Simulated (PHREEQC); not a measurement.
PHREEQC input (ion-association model, wateq4f.dat):

```
SOLUTION 1
  temp 25
  units mol/kgw
  pH 7 charge
  N(5) 0.038
  Cu(2) 0.019
  S(6) 0.004859
  Rb 0.0096
  Na 0.000118
END
```

Output:

```
Initial solution 1.

-----------------------------Solution composition------------------------------

	Elements           Molality       Moles

	Cu(2)             1.900e-02   1.900e-02
	N(5)              3.800e-02   3.800e-02
	Na                1.180e-04   1.180e-04
	Rb                9.600e-03   9.600e-03
	S(6)              4.859e-03   4.859e-03

----------------------------Description of solution----------------------------

                                       pH  =   4.653      Charge balance
                                       pe  =   4.000
                        Activity of water  =   0.999
                 Ionic strength (mol/kgw)  =   6.378e-02
                       Mass of water (kg)  =   1.000e+00
                 Total alkalinity (eq/kg)  =   5.909e-12
                       Temperature (°C)  =  25.00
                  Electrical balance (eq)  =   9.823e-12
 Percent error, 100*(Cat-|An|)/(Cat+|An|)  =   0.00
                               Iterations  =   8
                                  Total H  = 1.110125e+02
                                  Total O  = 5.563968e+01

----------------------------Distribution of species----------------------------

                                               Log       Log       Log    mole V
   Species          Molality    Activity  Molality  Activity     Gamma  cm³/mol

   H+              2.635e-05   2.224e-05    -4.579    -4.653    -0.074      0.00
   OH-             5.658e-10   4.496e-10    -9.247    -9.347    -0.100     (0)
   H2O             5.551e+01   9.988e-01     1.744    -0.001     0.000     18.07
Cu(2)         1.900e-02
   Cu+2            1.703e-02   7.712e-03    -1.769    -2.113    -0.344     (0)
   CuSO4           1.942e-03   1.971e-03    -2.712    -2.705     0.006     (0)
   Cu2(OH)2+2      1.237e-05   5.250e-06    -4.908    -5.280    -0.372     (0)
   CuOH+           4.328e-06   3.464e-06    -5.364    -5.460    -0.097     (0)
   Cu(OH)2         3.203e-07   3.250e-07    -6.494    -6.488     0.006     (0)
   Cu(OH)3-        1.090e-15   8.796e-16   -14.963   -15.056    -0.093     (0)
   Cu(OH)4-2       1.858e-23   7.883e-24   -22.731   -23.103    -0.372     (0)
H(0)          6.900e-21
   H2              3.450e-21   3.501e-21   -20.462   -20.456     0.006     (0)
N(5)          3.800e-02
   NO3-            3.800e-02   2.997e-02    -1.420    -1.523    -0.103     (0)
Na            1.180e-04
   Na+             1.173e-04   9.490e-05    -3.931    -4.023    -0.092     (0)
   NaSO4-          7.307e-07   5.954e-07    -6.136    -6.225    -0.089     (0)
O(0)          0.000e+00
   O2              0.000e+00   0.000e+00   -51.476   -51.469     0.006     (0)
Rb            9.600e-03
   Rb+             9.600e-03   7.748e-03    -2.018    -2.111    -0.093     (0)
S(6)          4.859e-03
   SO4-2           2.913e-03   1.252e-03    -2.536    -2.902    -0.367     (0)
   CuSO4           1.942e-03   1.971e-03    -2.712    -2.705     0.006     (0)
   HSO4-           3.359e-06   2.707e-06    -5.474    -5.568    -0.094     (0)
   NaSO4-          7.307e-07   5.954e-07    -6.136    -6.225    -0.089     (0)

------------------------------Saturation indices-------------------------------

  Phase               SI** log IAP   log K(298 K,   1 atm)

  Antlerite         1.08      9.37    8.29  Cu3(OH)4SO4
  Brochantite       1.22     16.56   15.34  Cu4(OH)6SO4
  Chalcanthite     -2.38     -5.02   -2.64  CuSO4:5H2O
  Cu(OH)2          -1.45      7.19    8.64  Cu(OH)2
  Cu2(OH)3NO3      -1.03      8.21    9.24  Cu2(OH)3NO3
  CuOCuSO4         -9.35      2.18   11.53  CuO:CuSO4
  CuSO4            -8.03     -5.02    3.01  CuSO4
  H2(g)           -17.31    -20.46   -3.15  H2
  H2O(g)           -1.51     -0.00    1.51  H2O
  Langite          -0.23     16.56   16.79  Cu4(OH)6SO4:H2O
  Mirabilite       -9.84    -10.95   -1.11  Na2SO4:10H2O
  O2(g)           -48.58    -51.47   -2.89  O2
  Tenorite         -0.43      7.19    7.62  CuO
  Thenardite      -10.77    -10.95   -0.18  Na2SO4

**For a gas, SI = log10(fugacity). Fugacity = pressure * phi / 1 atm.
  For ideal gases, phi = 1.
```

This is a speciation only: nothing precipitates in the calculation. Saturation is exceeded, for instance for Antlerite, Brochantite; the values hold only as long as no solid forms. Rows of some solids may be left out of the saturation table. The pe isn't typed and stays at its default of 4, so the indices of metals, sulfur and redox gases mean little.
